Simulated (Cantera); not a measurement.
Standard-state values (1 bar) from the NASA 1993 polynomials, evaluated with Cantera. Values are per mole of reaction as written; species without (g) are pure solids or liquids, kept so even where they would boil at 1 bar.

H2(g) + 2 NH3(g) + 2 LiCl → 2 Li(g) + 2 NH4Cl

| T (K) | ΔH° (kJ) | ΔS° (J/K) | ΔG° (kJ) | log10 K |
|---|---|---|---|---|
| 525 | 611.4 | -135.4 | 682.5 | -67.91 |
| 550 | 611.6 | -135.1 | 685.9 | -65.14 |
| 575 | 611.9 | -134.7 | 689.3 | -62.62 |
| 600 | … | … | … | … |
| 625 | 612.5 | -133.5 | 696.0 | -58.17 |
| 650 | … | … | … | … |
| 675 | 613.5 | -132.0 | 702.6 | -54.37 |

Problem. What belongs in the gaps?

Solution. 
- 600, ΔH° (kJ): 612.2
- 600, ΔS° (J/K): -134.1
- 600, ΔG° (kJ): 692.7
- 600, log10 K: -60.30
- 650, ΔH° (kJ): 613.0
- 650, ΔS° (J/K): -132.8
- 650, ΔG° (kJ): 699.3
- 650, log10 K: -56.20
